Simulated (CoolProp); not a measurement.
A single-stage vapour-compression cycle with the fluid: evaporating at 290.15 K (dew point), condensing at 347.15 K (bubble point), superheat 8 K, subcooling 8 K, compressor efficiency 0.7, no pressure losses. The same conditions are run with several fluids, on thermodynamics alone (safety and materials aside).

Values from CoolProp's reference Helmholtz-energy equation of state of each fluid (fluoroethane (R161): Wu 2012; n-pentane: Thol 2019; R1234yf: Lemmon 2022; R236EA: Rui 2013; R245ca: Zhou 2016; sulfur dioxide: Gao 2016).

Problem. Rank fluoroethane (R161), n-pentane, R1234yf, R236EA, R245ca, sulfur dioxide by cooling COP, highest first.

Solution. n-pentane (2.95), sulfur dioxide (2.93), R245ca (2.91), R236EA (2.73), fluoroethane (R161) (2.67), R1234yf (2.40)

```
fluid                pressure ratio  discharge temperature (K)  refrigerating effect (kJ/kg)  volumetric capacity (kJ/m³)
-------------------  --------------  -------------------------  ----------------------------  ---------------------------
fluoroethane (R161)            3.94                      385.8                           246                         4040
n-pentane                      6.27                      354.4                           268                          402
R1234yf                        4.11                      359.3                          87.2                         2500
R236EA                         5.61                      352.0                           103                         1030
R245ca                         6.69                      357.8                           147                          595
sulfur dioxide                 5.25                      458.6                           300                         2430
```
